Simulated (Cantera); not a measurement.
Standard-state values (1 bar) from the NASA 1993 polynomials, evaluated with Cantera. Values are per mole of reaction as written; species without (g) are pure solids or liquids, kept so even where they would boil at 1 bar.

Cl2(g) + 2 CsOH ⇌ 2 OH(g) + 2 CsCl

```tsv
T (K)	ΔH° (kJ)	ΔS° (J/K)	ΔG° (kJ)	log10 K	condensed phases
300	26.4	149.2	-18.3	3.19	CsOH(s), CsCl(s)
800	?	?	?	?	CsOH(l), CsCl(s)
950	?	?	?	?	CsOH(l), CsCl(l)
1100	33.7	130.5	-109.8	5.22	CsOH(l), CsCl(l)
1250	36.3	132.7	-129.6	5.42	CsOH(l), CsCl(l)
1400	39.1	134.8	-149.7	5.58	CsOH(l), CsCl(l)
1550	?	?	?	?	CsOH(l), CsCl(l)
```

Question: Some entries are withheld; supply them.

Answer: 
- 800, ΔH° (kJ): 0.5
- 800, ΔS° (J/K): 94.7
- 800, ΔG° (kJ): -75.3
- 800, log10 K: 4.92
- 950, ΔH° (kJ): 31.3
- 950, ΔS° (J/K): 128.2
- 950, ΔG° (kJ): -90.4
- 950, log10 K: 4.97
- 1550, ΔH° (kJ): 42.0
- 1550, ΔS° (J/K): 136.8
- 1550, ΔG° (kJ): -170.0
- 1550, log10 K: 5.73
